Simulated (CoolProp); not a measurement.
The fluid at 216.9 K and 0.00553 MPa expands adiabatically to 0.000875 MPa with isentropic efficiency 0.9. The same conditions are run with several fluids, on thermodynamics alone (safety and materials aside).

Model: reference Helmholtz-energy equation of state of each fluid (R22: Kamei 1995; vinyl chloride: Thol 2022; CH2F2 (R32): Tillner-Roth 1997; R1234yf: Lemmon 2022), in CoolProp.

```csv
fluid,work (kJ/kg),final temperature (K),final phase,final density (kg/m³)
R22,29.5,(withheld),"two-phase, vapour fraction 0.990",0.0558
vinyl chloride,(withheld),183.0,"two-phase, vapour fraction 0.953",0.0377
CH2F2 (R32),47.4,158.4,"two-phase, vapour fraction 0.985",0.0352
R1234yf,23.8,(withheld),(withheld),0.0661
```

Fill in the missing entries.


- R22, final temperature (K): 164.7
- vinyl chloride, work (kJ/kg): 42.0
- R1234yf, final temperature (K): 181.8
- R1234yf, final phase: gas
